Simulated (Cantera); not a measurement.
A freely propagating, adiabatic, planar premixed flame of C2H4 : O2 : N2 = 1 : 3.66 : 13.8 (molar parts), equivalence ratio 0.82, unburnt at 700 K and 0.987 atm; multicomponent transport, grid criteria slope 0.08 and curve 0.16, no radiation.

Cantera simulation using GRI-Mech 3.0 (53 species, 325 reactions); the numbers are that mechanism's predictions, not measurements. GRI-Mech 3.0 was tuned for natural gas; its chemistry of ethylene as a main component is partial and can be far from experiment. Burning velocities carry a grid error of a few per cent, more on coarse grids.

x: mole fraction of selected species; z is measured from the peak of heat release.

| z (mm) | T (K) | u (m/s) | x C2H4 | x O2 | x NO | x H | x HCN | x CH2CO |
|---|---|---|---|---|---|---|---|---|
| -0.764 | 700 | 3.07 | 0.0542 | 0.198 | <1e-8 | <1e-8 | <1e-8 | <1e-8 |
| -0.510 | 700 | 3.07 | 0.0541 | 0.198 | <1e-8 | <1e-8 | <1e-8 | 2.20e-8 |
| -0.382 | 701 | 3.08 | 0.0541 | 0.198 | <1e-8 | <1e-8 | <1e-8 | 1.68e-7 |
| -0.255 | 708 | 3.12 | 0.0538 | 0.197 | <1e-8 | 2.13e-7 | <1e-8 | 3.46e-6 |
| -0.127 | ___ | 3.87 | ___ | 0.183 | ___ | ___ | ___ | ___ |
| -0.0637 | 1220 | 5.51 | 0.0309 | 0.150 | 5.25e-7 | 0.000973 | 2.31e-7 | 0.00191 |
| 0 | 1617 | 7.43 | 0.00901 | 0.108 | 1.93e-6 | 0.00354 | 9.06e-7 | 0.00271 |
| 0.0637 | 1829 | 8.47 | 0.000827 | 0.0798 | 4.60e-6 | 0.00657 | 1.42e-6 | 0.000898 |
| 0.127 | 1890 | 8.74 | 2.90e-5 | 0.0667 | 7.25e-6 | 0.00874 | 8.32e-7 | 0.000114 |
| 0.255 | 1939 | 8.93 | 2.45e-8 | 0.0574 | 1.12e-5 | 0.0107 | 1.21e-7 | 8.68e-7 |
| 0.510 | 2009 | 9.18 | <1e-8 | 0.0517 | 1.84e-5 | 0.0108 | <1e-8 | <1e-8 |
| 1.02 | 2095 | 9.51 | <1e-8 | 0.0484 | ___ | ___ | <1e-8 | <1e-8 |
| 2.04 | 2193 | 9.89 | <1e-8 | 0.0460 | 5.90e-5 | 0.00522 | <1e-8 | <1e-8 |

Fill in the missing entries.


- -0.127, T (K): 869
- -0.127, x C2H4: 0.0479
- -0.127, x NO: 9.35e-8
- -0.127, x H: 8.32e-5
- -0.127, x HCN: 3.61e-8
- -0.127, x CH2CO: 0.000304
- 1.02, x NO: 3.22e-5
- 1.02, x H: 0.00832
